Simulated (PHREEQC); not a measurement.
Part of a PHREEQC output (ion-association model, phreeqc.dat) (species under 1e-09 mol/kgw left out):

```
Initial solution 1.

-----------------------------Solution composition------------------------------

	Elements           Molality       Moles

	Cl                1.470e-03   1.470e-03
	Cu(2)             3.300e-03   3.300e-03
	Fe(3)             4.900e-04   4.900e-04
	S(6)              3.300e-03   3.300e-03

----------------------------Description of solution----------------------------

                                       pH  =   3.445      Charge balance
                                       pe  =   4.000
    Specific Conductance (µS/cm,  25°C)  = 835
                        Density (g/cm³)  =   0.99765
                               Volume (L)  =   1.00297
                        Activity of water  =   1.000
                 Ionic strength (mol/kgw)  =   1.202e-02
                       Mass of water (kg)  =   1.000e+00
                 Total alkalinity (eq/kg)  =  -9.800e-04
                       Temperature (°C)  =  25.00
                  Electrical balance (eq)  =   2.208e-15
 Percent error, 100*(Cat-|An|)/(Cat+|An|)  =   0.00
                               Iterations  =  10
                                  Total H  = 1.110134e+02
                                  Total O  = 5.551988e+01

----------------------------Distribution of species----------------------------

                                               Log       Log       Log    mole V
   Species          Molality    Activity  Molality  Activity     Gamma  cm³/mol

   H+              3.956e-04   3.590e-04    -3.403    -3.445    -0.042      0.00
   H2O             5.551e+01   9.999e-01     1.744    -0.000     0.000     18.07
Cl            1.470e-03
   Cl-             1.463e-03   1.306e-03    -2.835    -2.884    -0.049     18.15
   CuCl+           6.977e-06   6.234e-06    -5.156    -5.205    -0.049      0.71
   FeCl+2          4.267e-07   2.758e-07    -6.370    -6.559    -0.190     (0)
   CuCl2           4.360e-09   4.372e-09    -8.361    -8.359     0.001     31.02
   FeCl2+          1.794e-09   1.609e-09    -8.746    -8.794    -0.047     (0)
Cu(2)         3.300e-03
   Cu+2            2.709e-03   1.774e-03    -2.567    -2.751    -0.184    -26.38
   CuSO4           5.840e-04   5.857e-04    -3.234    -3.232     0.001     13.09
   CuCl+           6.977e-06   6.234e-06    -5.156    -5.205    -0.049      0.71
   CuOH+           5.529e-08   4.941e-08    -7.257    -7.306    -0.049     (0)
   CuCl2           4.360e-09   4.372e-09    -8.361    -8.359     0.001     31.02
   Cu2(OH)2+2      1.670e-09   1.068e-09    -8.777    -8.971    -0.194     (0)
Fe(3)         4.900e-04
   FeOH+2          1.946e-04   1.258e-04    -3.711    -3.900    -0.190     (0)
   FeSO4+          1.383e-04   1.240e-04    -3.859    -3.907    -0.047     (0)
   Fe(OH)2+        1.292e-04   1.160e-04    -3.889    -3.936    -0.047     (0)
   Fe+3            1.678e-05   6.993e-06    -4.775    -5.155    -0.380     (0)
   Fe(SO4)2-       4.906e-06   4.387e-06    -5.309    -5.358    -0.049     (0)
   Fe2(OH)2+4      2.546e-06   4.257e-07    -5.594    -6.371    -0.777     (0)
   FeCl+2          4.267e-07   2.758e-07    -6.370    -6.559    -0.190     (0)
   FeHSO4+2        1.864e-07   1.192e-07    -6.730    -6.924    -0.194     (0)
   Fe3(OH)4+5      1.687e-07   1.032e-08    -6.773    -7.986    -1.214     (0)
   Fe(OH)3         4.151e-08   4.162e-08    -7.382    -7.381     0.001     (0)
   FeCl2+          1.794e-09   1.609e-09    -8.746    -8.794    -0.047     (0)
S(6)          3.300e-03
   SO4-2           2.505e-03   1.617e-03    -2.601    -2.791    -0.190     14.81
   CuSO4           5.840e-04   5.857e-04    -3.234    -3.232     0.001     13.09
   FeSO4+          1.383e-04   1.240e-04    -3.859    -3.907    -0.047     (0)
   HSO4-           6.311e-05   5.644e-05    -4.200    -4.248    -0.049     40.35
   Fe(SO4)2-       4.906e-06   4.387e-06    -5.309    -5.358    -0.049     (0)
   FeHSO4+2        1.864e-07   1.192e-07    -6.730    -6.924    -0.194     (0)

------------------------------Saturation indices-------------------------------

  Phase               SI** log IAP   log K(298 K,   1 atm)

  Fe(OH)3(a)        0.29      5.18    4.89  Fe(OH)3
  Goethite          6.18      5.18   -1.00  FeOOH
  H2(g)           -14.94    -18.04   -3.10  H2
  H2O(g)           -1.50     -0.00    1.50  H2O
  Hematite         14.37     10.36   -4.01  Fe2O3
  O2(g)           -53.41    -56.30   -2.89  O2

**For a gas, SI = log10(fugacity). Fugacity = pressure * phi / 1 atm.
  For ideal gases, phi = 1.
```

Question: What share of the Cu does its main species hold, and what mean charge does dissolved Cu carry?

Answer: Cu+2 holds 82 % of the Cu; over all its species the charge per Cu is 1.64.

Precipitation was switched off in this run. Saturation is exceeded, for instance for Fe(OH)3(a), Hematite (slow to form); the values hold only as long as no solid forms. Rows of some solids may be left out of the saturation table. The pe isn't typed and stays at its default of 4, so the indices of metals, sulfur and redox gases mean little. The printed conductance leaves out ions that have no diffusion coefficient in the database.
